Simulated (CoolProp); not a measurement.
The fluid at 398.85 K and 0.14 MPa is compressed adiabatically to 0.653 MPa with isentropic efficiency 1. The same conditions are run with several fluids, on thermodynamics alone (safety and materials aside).

Values from CoolProp's reference Helmholtz-energy equation of state of each fluid (tetrahydrofuran: Fiedler 2023; acetone: Lemmon 2006; ammonia: Gao 2020; R123: Younglove 1994).

| fluid | work (kJ/kg) | final temperature (K) | final density (kg/m³) |
|---|---|---|---|
| tetrahydrofuran | [?] | [?] | [?] |
| acetone | [?] | 460.5 | [?] |
| ammonia | 351 | [?] | 2.47 |
| R123 | 33.9 | [?] | 28.9 |

**Question.** Fill in the missing entries.

**Answer.** 
- tetrahydrofuran, work (kJ/kg): 71.8
- tetrahydrofuran, final temperature (K): 450.5
- tetrahydrofuran, final density (kg/m³): 13.7
- acetone, work (kJ/kg): 89.7
- acetone, final density (kg/m³): 10.8
- ammonia, final temperature (K): 546.4
- R123, final temperature (K): 446.5
